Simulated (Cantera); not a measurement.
An adiabatic, constant-volume homogeneous reactor starts with 11.2 % CH4, 18.7 % O2, 70.1 % N2, equivalence ratio 1.2, at 1250 K and 6830 Torr.

Computed with Cantera and GRI-Mech 3.0 (53 species, 325 reactions). Above 3000 K some thermodynamic fits are extrapolated.

**Question.** Predict: time of steepest temperature rise; temperature at 2.00 s; equilibrium temperature; x(O2) at 2.00 s; x(CH2O) at 2.00 s; x(H2O2) at 2.00 s; x(CO2) at 2.00 s.

**Answer.** 
```
Property                                                             Value
---------------------------------  ---------------------------------------
time of steepest temperature rise                                  2.97 ms
temperature at 2.00 s                                               3040 K
equilibrium temperature                                             3040 K
x(O2) at 2.00 s                    0.00389 (gas-phase equilibrium 0.00389)
x(CH2O) at 2.00 s                  1.66e-8 (gas-phase equilibrium 1.66e-8)
x(H2O2) at 2.00 s                  9.58e-7 (gas-phase equilibrium 9.58e-7)
x(CO2) at 2.00 s                     0.0465 (gas-phase equilibrium 0.0465)
```
